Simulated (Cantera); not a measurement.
An adiabatic, constant-volume homogeneous reactor starts with C2H4 : O2 : N2 = 1 : 4.17 : 15.7 (molar parts), at 1025 K and 100000 Pa. Integrator tolerance rtol = 1e-08.

Computed with Cantera and GRI-Mech 3.0 (53 species, 325 reactions). GRI-Mech 3.0 was tuned for natural gas; its chemistry of ethylene as a main component is partial and can be far from experiment.

Problem. What does this change do: constant pressure in place of constant volume?

Solution. 
| quantity | before | after |
|---|---|---|
| time of steepest temperature rise | 76.4 ms | 76.7 ms |
| temperature at 0.400 s | 2702 K | 2469 K |
| equilibrium temperature | 2702 K | 2469 K |
| x(C2H4) at 0.400 s | <1e-12 (gas-phase equilibrium <1e-12) | <1e-12 (gas-phase equilibrium <1e-12) |
| x(O2) at 0.400 s | 0.0533 (gas-phase equilibrium 0.0533) | 0.0534 (gas-phase equilibrium 0.0534) |
| x(CH2CO) at 0.400 s | <1e-12 (gas-phase equilibrium <1e-12) | <1e-12 (gas-phase equilibrium <1e-12) |
| x(CH3) at 0.400 s | <1e-12 (gas-phase equilibrium <1e-12) | <1e-12 (gas-phase equilibrium <1e-12) |
| x(CH2) at 0.400 s | <1e-12 (gas-phase equilibrium <1e-12) | <1e-12 (gas-phase equilibrium <1e-12) |

Problem. What does this change do: 0.84 parts CO2 added?

Solution. 
```json
[
 {"quantity": "time of steepest temperature rise", "before": "76.4 ms", "after": "85.0 ms"},
 {"quantity": "temperature at 0.400 s", "before": "2702 K", "after": "2625 K"},
 {"quantity": "equilibrium temperature", "before": "2702 K", "after": "2625 K"},
 {"quantity": "x(C2H4) at 0.400 s", "before": "<1e-12 (gas-phase equilibrium <1e-12)", "after": "<1e-12 (gas-phase equilibrium <1e-12)"},
 {"quantity": "x(O2) at 0.400 s", "before": "0.0533 (gas-phase equilibrium 0.0533)", "after": "0.0533 (gas-phase equilibrium 0.0533)"},
 {"quantity": "x(CH2CO) at 0.400 s", "before": "<1e-12 (gas-phase equilibrium <1e-12)", "after": "<1e-12 (gas-phase equilibrium <1e-12)"},
 {"quantity": "x(CH3) at 0.400 s", "before": "<1e-12 (gas-phase equilibrium <1e-12)", "after": "<1e-12 (gas-phase equilibrium <1e-12)"},
 {"quantity": "x(CH2) at 0.400 s", "before": "<1e-12 (gas-phase equilibrium <1e-12)", "after": "<1e-12 (gas-phase equilibrium <1e-12)"}
]
```
